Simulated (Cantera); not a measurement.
Cantera with NASA thermochemical tables; ideal gases at 1 bar, condensed phases pure. Values are per mole of reaction as written; species without (g) are pure solids or liquids, kept so even where they would boil at 1 bar.

2 CS2(g) + Ni3S2 → 2 C + 3 NiS2

```tsv
T (K)	ΔH° (kJ)	ΔS° (J/K)	ΔG° (kJ)	log10 K	condensed phases
1075	[?]	[?]	[?]	[?]	Ni3S2(l), C(graphite), NiS2(s)
1275	-482.2	-455.8	98.9	-4.05	Ni3S2(l), C(graphite), NiS2(s)
1475	[?]	[?]	[?]	[?]	Ni3S2(l), C(graphite), NiS2(l)
1675	-282.3	-299.8	219.9	-6.86	Ni3S2(l), C(graphite), NiS2(l)
1875	[?]	[?]	[?]	[?]	Ni3S2(l), C(graphite), NiS2(l)
2075	[?]	[?]	[?]	[?]	Ni3S2(l), C(graphite), NiS2(l)
2275	-278.7	-298.0	399.2	-9.17	Ni3S2(l), C(graphite), NiS2(l)
2475	-277.5	-297.5	458.7	-9.68	Ni3S2(l), C(graphite), NiS2(l)
2675	-276.2	-297.0	518.2	-10.12	Ni3S2(l), C(graphite), NiS2(l)
2875	-275.0	-296.5	577.5	-10.49	Ni3S2(l), C(graphite), NiS2(l)
```

Problem. What belongs in the gaps?

Solution. 
- 1075, ΔH° (kJ): -482.1
- 1075, ΔS° (J/K): -455.6
- 1075, ΔG° (kJ): 7.7
- 1075, log10 K: -0.37
- 1475, ΔH° (kJ): -283.4
- 1475, ΔS° (J/K): -300.5
- 1475, ΔG° (kJ): 159.9
- 1475, log10 K: -5.66
- 1875, ΔH° (kJ): -281.1
- 1875, ΔS° (J/K): -299.1
- 1875, ΔG° (kJ): 279.8
- 1875, log10 K: -7.79
- 2075, ΔH° (kJ): -279.9
- 2075, ΔS° (J/K): -298.5
- 2075, ΔG° (kJ): 339.5
- 2075, log10 K: -8.55
